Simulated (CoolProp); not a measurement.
A single-stage vapour-compression cycle with the fluid: evaporating at 280.15 K (dew point), condensing at 306.15 K (bubble point), superheat 5 K, subcooling 2 K, compressor efficiency 0.9, no pressure losses. The same conditions are run with several fluids, on thermodynamics alone (safety and materials aside).

The numbers come from the reference Helmholtz-energy equation of state of each fluid (R1233zd(E): Akasaka 2022; R142b: Lemmon 2006; C3F8 (R218): Lemmon 2006; R152A: Outcalt 1996; R141b: Lemmon 2006; acetone: Lemmon 2006) in CoolProp.

| fluid | cooling COP | pressure ratio | discharge temperature (K) | refrigerating effect (kJ/kg) | volumetric capacity (kJ/m³) |
|---|---|---|---|---|---|
| R1233zd(E) | 8.97 | 2.63 | 312.8 | 175 | 648 |
| R142b | 8.86 | 2.30 | (withheld) | 187 | 1570 |
| C3F8 (R218) | 7.61 | (withheld) | 306.1 | 63.3 | 3040 |
| R152A | 8.74 | (withheld) | 321.5 | (withheld) | 2710 |
| R141b | 9.08 | 2.74 | (withheld) | 211 | 406 |
| acetone | 9.11 | (withheld) | (withheld) | (withheld) | 168 |

**Question.** Complete the blanks.

**Answer.** 
- R142b, discharge temperature (K): 315.2
- C3F8 (R218), pressure ratio: 2.07
- R152A, pressure ratio: 2.23
- R152A, refrigerating effect (kJ/kg): 263
- R141b, discharge temperature (K): 317.5
- acetone, pressure ratio: 3.22
- acetone, discharge temperature (K): 329.0
- acetone, refrigerating effect (kJ/kg): 507

The compression ends wet for: C3F8 (R218).
